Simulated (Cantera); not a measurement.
A freely propagating, adiabatic, planar premixed flame of C2H4 : O2 : N2 = 1 : 3 : 11.3 (molar parts), equivalence ratio 1.0, unburnt at 550 K and 360000 Pa; mixture-averaged transport, grid criteria slope 0.08 and curve 0.16, no radiation.

Computed with Cantera and GRI-Mech 3.0 (53 species, 325 reactions). GRI-Mech 3.0 was tuned for natural gas; its chemistry of ethylene as a main component is partial and can be far from experiment. Burning velocities carry a grid error of a few per cent, more on coarse grids.

Problem. What does this change do: N2 11.3 to 8.9 parts?

Solution. 
| quantity | before | after |
|---|---|---|
| laminar burning velocity | 181 cm/s | 246 cm/s |
| thermal thickness | 0.0735 mm | 0.0587 mm |
| peak x(CH2) | 8.26e-5 | 0.000133 |
| peak x(CO) | 0.0821 | 0.100 |

Problem. What does this change do: O2 3 to 2.4 parts?

Solution. 
| quantity | before | after |
|---|---|---|
| laminar burning velocity | 181 cm/s | 140 cm/s |
| thermal thickness | 0.0735 mm | 0.0825 mm |
| peak x(CH2) | 8.26e-5 | 9.06e-5 |
| peak x(CO) | 0.0821 | 0.0889 |
